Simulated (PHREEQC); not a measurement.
0.5 g of hydrous ferric oxide (600 m²/g; 0.2 weak and 0.005 strong sites per Fe, Dzombak-Morel constants, diffuse double layer) in 1 kg of water with 0.3 mol/kgw of an inert sodium salt, at 25 °C; the pH is set by adding NaOH or the inert anion's acid. Oxygen alone is held at its pressure in air (log pO2 = -0.68). No CO2 enters from the air. No solid was allowed to form.

Base run: PHREEQC, ion-association model, wateq4f.dat. Each further column changes one thing. The table gives surface charge σ (C/m²).

```csv
pH,base,background salt from 0.3 to 0.03 mol/kgw,oxide from 0.5 to 2.5 g/kgw,0.0017 mol/kgw NaAsO2 added
4,0.349,0.271,0.349,…
4.38,0.328,0.227,0.328,0.096
4.75,0.296,…,0.296,…
5.5,0.210,0.111,0.211,0.041
5.88,0.167,0.082,0.167,0.029
6.25,0.129,0.060,0.129,0.020
6.62,0.095,0.042,0.095,0.013
7.38,0.041,0.017,0.041,0.005
7.75,0.020,0.008,0.020,0.002
8.12,-0.001,0.000,-0.001,0.000
8.5,-0.021,-0.008,-0.021,-0.003
9.25,-0.068,-0.029,-0.068,-0.013
9.62,-0.097,-0.043,-0.097,-0.027
10,-0.132,-0.062,-0.132,-0.051
```

Q: What belongs in the gaps?

A: 
- 4, 0.0017 mol/kgw NaAsO2 added: 0.122
- 4.75, background salt from 0.3 to 0.03 mol/kgw: 0.184
- 4.75, 0.0017 mol/kgw NaAsO2 added: 0.074
